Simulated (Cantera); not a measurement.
Charge: 1 mol acetone, 0.75 mol H2O, equilibrated at 0.00150 bar.

These are equilibrium values from Cantera (NASA tables, ideal gas, pure condensed phases), not measurements of a reactor. Candidate condensed phases: C, C6H6, C7H8, C8H18, H2O; 110 gas species. The feed counts by its element totals alone. The numbers say what is thermodynamically allowed, not how fast it happens. All values below are at 2700 °C.

Base state: H 0.720, CO 0.186, H2 0.0368, C3 0.0329, C 0.0155, C2 0.00557, C2H 0.00242, C2H2 (acetylene) 0.000751 (mole fractions); condensed: gas only.

**Question.** What changes in the equilibrium state with this change: H2O from 0.75 to 0.4 mol?

**Answer.** 
```json
[
 {"species": "H", "before": "0.720", "after": "0.720"},
 {"species": "CO", "before": "0.186", "after": "0.165"},
 {"species": "C3", "before": "0.0329", "after": "0.0485"},
 {"species": "C", "before": "0.0155", "after": "0.0177"},
 {"species": "H2", "before": "0.0368", "after": "0.0369"},
 {"species": "C5", "before": "0.000196", "after": "0.000375"},
 {"species": "C4H2", "before": "6.38e-6", "after": "1.07e-5"},
 {"species": "C4", "before": "6.12e-5", "after": "0.000103"}
]
```
